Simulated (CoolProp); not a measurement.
The fluid at 298.15 K and 14.8 MPa flows at 0.2 m/s in a round tube of 10 mm bore and 45 µm roughness, fully developed (64/Re and Nu = 3.66 if laminar; Colebrook and Gnielinski if turbulent). The same conditions are run with several fluids, on thermodynamics alone (safety and materials aside).

Values from CoolProp's reference Helmholtz-energy equation of state of each fluid (R143a: Lemmon and Jacobsen 2000; R13: Platzer 1990; R1234yf: Lemmon 2022; ethane: Bücker 2006; ammonia: Gao 2020). The equations of Platzer and Polt are older, rougher fits.

| fluid | Reynolds number | Darcy friction factor | pressure drop (Pa/m) | heat-transfer coefficient (W/(m² K)) | mass flow (kg/h) |
|---|---|---|---|---|---|
| R143a | 14800 | 0.0350 | 71.4 | 717 | 57.7 |
| R13 | 21200 | 0.0335 | 78.0 | 641 | 65.7 |
| R1234yf | 11900 | 0.0361 | 84.2 | 591 | 66.0 |
| ethane | 13300 | 0.0355 | 28.9 | 689 | 23.0 |
| ammonia | 8620 | 0.0379 | 46.7 | 2050 | 34.8 |

Transport values come from each fluid's own correlations; those of R143a, R13, R1234yf are estimates that may be off by 10 % or more.
